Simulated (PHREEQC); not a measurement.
Part of a PHREEQC output (ion-association model, phreeqc.dat) (species under 1e-09 mol/kgw left out):

```
Initial solution 1.

-----------------------------Solution composition------------------------------

	Elements           Molality       Moles

	Ca                6.855e-03   6.855e-03
	Cl                3.224e-03   3.224e-03
	Cu(2)             4.923e-06   4.923e-06
	K                 2.539e-03   2.539e-03
	Mg                9.321e-03   9.321e-03
	Na                2.172e-03   2.172e-03
	Pb                4.685e-05   4.685e-05
	S(6)              2.004e-02   2.004e-02

----------------------------Description of solution----------------------------

                                       pH  =   2.770
                                       pe  =   9.300
    Specific Conductance (µS/cm,  70°C)  = 6803
                        Density (g/cm³)  =   0.98017
                               Volume (L)  =   1.02299
                        Activity of water  =   0.999
                 Ionic strength (mol/kgw)  =   4.290e-02
                       Mass of water (kg)  =   1.000e+00
                 Total alkalinity (eq/kg)  =  -4.783e-03
                       Temperature (°C)  =  70.00
                  Electrical balance (eq)  =  -1.357e-03
 Percent error, 100*(Cat-|An|)/(Cat+|An|)  =  -2.76
                               Iterations  =   7
                                  Total H  = 1.110172e+02
                                  Total O  = 5.558638e+01

----------------------------Distribution of species----------------------------

                                               Log       Log       Log    mole V
   Species          Molality    Activity  Molality  Activity     Gamma  cm³/mol

   H+              2.000e-03   1.698e-03    -2.699    -2.770    -0.071      0.00
   H2O             5.551e+01   9.993e-01     1.744    -0.000     0.000     18.43
Ca            6.855e-03
   Ca+2            4.609e-03   2.127e-03    -2.336    -2.672    -0.336    -17.88
   CaSO4           2.177e-03   2.198e-03    -2.662    -2.658     0.004      8.53
   CaHSO4+         6.938e-05   5.658e-05    -4.159    -4.247    -0.089     (0)
Cl            3.224e-03
   Cl-             3.221e-03   2.609e-03    -2.492    -2.584    -0.092     18.01
   PbCl+           3.063e-06   2.498e-06    -5.514    -5.602    -0.089      9.06
   CuCl+           8.684e-08   7.052e-08    -7.061    -7.152    -0.090     -6.15
   PbCl2           4.926e-09   4.975e-09    -8.308    -8.303     0.004     37.21
Cu(2)         4.923e-06
   Cu+2            3.137e-06   1.480e-06    -5.504    -5.830    -0.326    -27.17
   CuSO4           1.699e-06   1.716e-06    -5.770    -5.765     0.004     16.49
   CuCl+           8.684e-08   7.052e-08    -7.061    -7.152    -0.090     -6.15
K             2.539e-03
   K+              2.397e-03   1.938e-03    -2.620    -2.713    -0.092     10.04
   KSO4-           1.417e-04   1.168e-04    -3.849    -3.933    -0.084     34.35
Mg            9.321e-03
   MgSO4           5.270e-03   5.323e-03    -2.278    -2.274     0.004      6.87
   Mg+2            4.051e-03   1.913e-03    -2.392    -2.718    -0.326    -22.93
Na            2.172e-03
   Na+             2.114e-03   1.732e-03    -2.675    -2.761    -0.086      0.16
   NaSO4-          5.850e-05   4.821e-05    -4.233    -4.317    -0.084     12.12
Pb            4.685e-05
   PbSO4           2.201e-05   2.223e-05    -4.657    -4.653     0.004     (0)
   Pb+2            2.062e-05   9.121e-06    -4.686    -5.040    -0.354    -15.75
   PbCl+           3.063e-06   2.498e-06    -5.514    -5.602    -0.089      9.06
   Pb(SO4)2-2      1.143e-06   5.057e-07    -5.942    -6.296    -0.354     (0)
   PbCl2           4.926e-09   4.975e-09    -8.308    -8.303     0.004     37.21
S(6)          2.004e-02
   SO4-2           9.585e-03   4.335e-03    -2.018    -2.363    -0.345     16.64
   MgSO4           5.270e-03   5.323e-03    -2.278    -2.274     0.004      6.87
   HSO4-           2.713e-03   2.213e-03    -2.567    -2.655    -0.089     41.62
   CaSO4           2.177e-03   2.198e-03    -2.662    -2.658     0.004      8.53
   KSO4-           1.417e-04   1.168e-04    -3.849    -3.933    -0.084     34.35
   CaHSO4+         6.938e-05   5.658e-05    -4.159    -4.247    -0.089     (0)
   NaSO4-          5.850e-05   4.821e-05    -4.233    -4.317    -0.084     12.12
   PbSO4           2.201e-05   2.223e-05    -4.657    -4.653     0.004     (0)
   CuSO4           1.699e-06   1.716e-06    -5.770    -5.765     0.004     16.49
   Pb(SO4)2-2      1.143e-06   5.057e-07    -5.942    -6.296    -0.354     (0)

------------------------------Saturation indices-------------------------------

  Phase               SI** log IAP   log K(343 K,   1 atm)

  Anglesite         0.18     -7.40   -7.58  PbSO4
  Gypsum           -0.34     -5.04   -4.69  CaSO4:2H2O
  H2(g)           -24.32    -27.46   -3.14  H2
  H2O(g)           -0.52     -0.00    0.51  H2O
  Halite           -6.95     -5.35    1.60  NaCl
  O2(g)           -21.76    -24.84   -3.09  O2
  Pb(OH)2          -6.31      0.50    6.81  Pb(OH)2
  Sylvite          -6.39     -5.30    1.10  KCl

**For a gas, SI = log10(fugacity). Fugacity = pressure * phi / 1 atm.
  For ideal gases, phi = 1.
```

### Question
What share of the Na does its main species hold, and what mean charge does dissolved Na carry?

### Answer
Na+ holds 97 % of the Na; over all its species the charge per Na is 0.95.

No solid was allowed to form. The solution is supersaturated, for example in Anglesite, so a real one may precipitate; this is no full list. Away from 25 °C the constants follow the database's enthalpies or fits; those with neither stay at their 25 °C values. Rows of some solids may be left out of the saturation table. Solids whose constants lack an enthalpy keep their 25 °C log K in the table.
